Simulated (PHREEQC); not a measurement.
Part of a PHREEQC output (ion-association model, wateq4f.dat) (species under 1e-09 mol/kgw left out):

```
Initial solution 1.

-----------------------------Solution composition------------------------------

	Elements           Molality       Moles

	Ca                2.400e-04   2.400e-04
	Cl                1.448e-02   1.448e-02
	N(-3)             6.300e-02   6.300e-02
	Na                3.000e-03   3.000e-03
	S(6)              6.450e-02   6.450e-02

----------------------------Description of solution----------------------------

                                       pH  =   1.563      Charge balance
                                       pe  =   4.000
                        Activity of water  =   0.997
                 Ionic strength (mol/kgw)  =   1.125e-01
                       Mass of water (kg)  =   1.000e+00
                 Total alkalinity (eq/kg)  =  -7.700e-02
                       Temperature (°C)  =  57.00
                  Electrical balance (eq)  =   1.189e-13
 Percent error, 100*(Cat-|An|)/(Cat+|An|)  =   0.00
                               Iterations  =   9
                                  Total H  = 1.113414e+02
                                  Total O  = 5.576422e+01

----------------------------Distribution of species----------------------------

                                               Log       Log       Log    mole V
   Species          Molality    Activity  Molality  Activity     Gamma  cm³/mol

   H+              3.370e-02   2.735e-02    -1.472    -1.563    -0.091      0.00
   H2O             5.551e+01   9.970e-01     1.744    -0.001     0.000     18.30
Ca            2.400e-04
   Ca+2            1.413e-04   5.037e-05    -3.850    -4.298    -0.448     (0)
   CaSO4           7.266e-05   7.457e-05    -4.139    -4.127     0.011     (0)
   CaHSO4+         2.603e-05   1.984e-05    -4.585    -4.703    -0.118     (0)
Cl            1.448e-02
   Cl-             1.448e-02   1.076e-02    -1.839    -1.968    -0.129     (0)
N(-3)         6.300e-02
   NH4+            5.873e-02   4.476e-02    -1.231    -1.349    -0.118     (0)
   NH4SO4-         4.272e-03   3.266e-03    -2.369    -2.486    -0.117     (0)
   NH3             7.118e-09   7.118e-09    -8.148    -8.148     0.000     (0)
Na            3.000e-03
   Na+             2.902e-03   2.215e-03    -2.537    -2.655    -0.117     (0)
   NaSO4-          9.807e-05   7.554e-05    -4.008    -4.122    -0.113     (0)
S(6)          6.450e-02
   HSO4-           4.327e-02   3.275e-02    -1.364    -1.485    -0.121     (0)
   SO4-2           1.676e-02   5.664e-03    -1.776    -2.247    -0.471     (0)
   NH4SO4-         4.272e-03   3.266e-03    -2.369    -2.486    -0.117     (0)
   NaSO4-          9.807e-05   7.554e-05    -4.008    -4.122    -0.113     (0)
   CaSO4           7.266e-05   7.457e-05    -4.139    -4.127     0.011     (0)
   CaHSO4+         2.603e-05   1.984e-05    -4.585    -4.703    -0.118     (0)

------------------------------Saturation indices-------------------------------

  Phase               SI** log IAP   log K(330 K,   1 atm)

  Gypsum           -1.90     -6.55   -4.64  CaSO4:2H2O
  H2(g)           -11.13    -14.40   -3.27  H2
  H2O(g)           -0.76     -0.00    0.76  H2O
  Halite           -6.27     -4.62    1.65  NaCl
  Mirabilite       -7.80     -7.57    0.23  Na2SO4:10H2O
  NH3(g)           -9.34     -8.15    1.19  NH3
  O2(g)           -51.20    -54.25   -3.06  O2
  Portlandite     -21.77     -1.17   20.60  Ca(OH)2
  Thenardite       -7.34     -7.56   -0.22  Na2SO4

**For a gas, SI = log10(fugacity). Fugacity = pressure * phi / 1 atm.
  For ideal gases, phi = 1.
```

**Question.** What share of the Na does its main species hold, and what mean charge does dissolved Na carry?

**Answer.** Na+ holds 97 % of the Na; over all its species the charge per Na is 0.93.

This is a speciation only: nothing precipitates in the calculation. At this temperature some constants are extrapolated from 25 °C, and those without enthalpy data are left unchanged. Rows of some solids may be left out of the saturation table. The pe isn't typed and stays at its default of 4, so the indices of metals, sulfur and redox gases mean little. Solids whose constants lack an enthalpy keep their 25 °C log K in the table.
